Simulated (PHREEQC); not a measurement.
PHREEQC input (ion-association model, phreeqc.dat):

```
SOLUTION 1
  temp 20
  units mol/kgw
  pH 7 charge
  S(-2) 0.01
  Cl 0.005262
  Zn 3.1e-05
END
```

Output (species under 1e-12 mol/kgw left out):

```
Initial solution 1.

-----------------------------Solution composition------------------------------

	Elements           Molality       Moles

	Cl                5.262e-03   5.262e-03
	S(-2)             1.000e-02   1.000e-02
	Zn                3.100e-05   3.100e-05

----------------------------Description of solution----------------------------

                                       pH  =   2.309      Charge balance
                                       pe  =   4.000
    Specific Conductance (µS/cm,  20°C)  = 1888
                        Density (g/cm³)  =   0.99827
                               Volume (L)  =   1.00226
                        Activity of water  =   1.000
                 Ionic strength (mol/kgw)  =   5.263e-03
                       Mass of water (kg)  =   1.000e+00
                 Total alkalinity (eq/kg)  =  -5.200e-03
                       Temperature (°C)  =  20.00
                  Electrical balance (eq)  =  -2.569e-19
 Percent error, 100*(Cat-|An|)/(Cat+|An|)  =  -0.00
                               Iterations  =  10
                                  Total H  = 1.110376e+02
                                  Total O  = 5.550622e+01

----------------------------Distribution of species----------------------------

                                               Log       Log       Log    mole V
   Species          Molality    Activity  Molality  Activity     Gamma  cm³/mol

   H+              5.260e-03   4.906e-03    -2.279    -2.309    -0.030      0.00
   OH-             1.508e-12   1.395e-12   -11.822   -11.855    -0.034     -4.29
   H2O             5.551e+01   9.997e-01     1.744    -0.000     0.000     18.05
Cl            5.262e-03
   Cl-             5.262e-03   4.869e-03    -2.279    -2.313    -0.034     17.94
   ZnCl+           9.864e-09   9.132e-09    -8.006    -8.039    -0.034    -19.17
   ZnCl2           4.556e-11   4.562e-11   -10.341   -10.341     0.001    112.53
S(-2)         1.000e-02
   H2S             9.940e-03   9.952e-03    -2.003    -2.002     0.001     37.14
   Zn(HS)2         2.981e-05   2.985e-05    -4.526    -4.525     0.001     (0)
   HS-             2.143e-07   1.983e-07    -6.669    -6.703    -0.034     20.39
   Zn(HS)3-        9.237e-11   8.553e-11   -10.034   -10.068    -0.033     (0)
Zn            3.100e-05
   Zn(HS)2         2.981e-05   2.985e-05    -4.526    -4.525     0.001     (0)
   Zn+2            1.179e-06   8.719e-07    -5.928    -6.060    -0.131    -24.88
   ZnCl+           9.864e-09   9.132e-09    -8.006    -8.039    -0.034    -19.17
   Zn(HS)3-        9.237e-11   8.553e-11   -10.034   -10.068    -0.033     (0)
   ZnCl2           4.556e-11   4.562e-11   -10.341   -10.341     0.001    112.53

------------------------------Saturation indices-------------------------------

  Phase               SI** log IAP   log K(293 K,   1 atm)

  H2(g)           -12.66    -15.75   -3.09  H2
  H2O(g)           -1.63     -0.00    1.63  H2O
  H2S(g)           -1.01     -9.01   -8.00  H2S
  O2(g)           -59.67    -62.53   -2.85  O2
  Sphalerite        1.27    -10.45  -11.72  ZnS
  Sulfur            5.62     10.62    5.00  S
  Zn(OH)2(e)      -12.94     -1.44   11.50  Zn(OH)2

**For a gas, SI = log10(fugacity). Fugacity = pressure * phi / 1 atm.
  For ideal gases, phi = 1.
```

Precipitation was switched off in this run. The solution is supersaturated, for example in Sphalerite (slow to form), so a real one may precipitate; this is no full list. Rows of some solids may be left out of the saturation table. The pe isn't typed and stays at its default of 4, so the indices of metals, sulfur and redox gases mean little.
